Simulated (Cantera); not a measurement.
Input: 1 mol CCl₄, 0.37 mol HCl, at 2125 K and 14000 Pa.

Method: chemical equilibrium by Gibbs-energy minimisation in Cantera with the NASA 1993 tables (ideal gas, pure condensed phases). Rates play no part.

```tsv
species	before	after
Cl₂	0.0730	0.841
HCl	0.0909	0.156
CCl₄	2.12e-8	0.00225
Cl	0.836	0.000181
C₂Cl₂	0.000101	<1e-9
CCl₂	1.02e-5	<1e-9
C(graphite), mol	0.999	0.995
```
Gas species are given as mole fractions.

**Question.** Which change was made?
A) CCl₄ replaced by CH₃Cl
B) temperature from 2125 K to 900 K
C) HCl from 0.37 to 1.9 mol
D) temperature from 2125 K to 1523 K

**Answer.** B, temperature from 2125 K to 900 K. Gases not in the tables: chlorinated aromatics
